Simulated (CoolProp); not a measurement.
A simple Rankine cycle with R1234ze(Z): condensing at 319.15 K, boiler at 1.31 MPa, turbine inlet 411.9 K, turbine efficiency 0.85, pump efficiency 0.7, no recuperator. Each further row changes one setting.

Values from CoolProp's reference Helmholtz-energy equation of state, Akasaka 2019.

```csv
case,thermal efficiency (%),net work (kJ/kg),heat in (kJ/kg),turbine exit temperature (K),volume ratio over the turbine
as stated,10.0,27.1,270,370.4,[?]
turbine inlet 431.9 K,10.0,29.3,294,391.3,3.77
condensing temperature 311.15 K,11.5,32.2,[?],363.8,4.86
boiler pressure 0.917 MPa,7.6,21.1,277,[?],2.62
turbine efficiency 0.75,8.8,23.8,270,373.7,3.88
```

Q: What belongs in the gaps?

A: 
- as stated, volume ratio over the turbine: 3.83
- condensing temperature 311.15 K, heat in (kJ/kg): 281
- boiler pressure 0.917 MPa, turbine exit temperature (K): 383.0
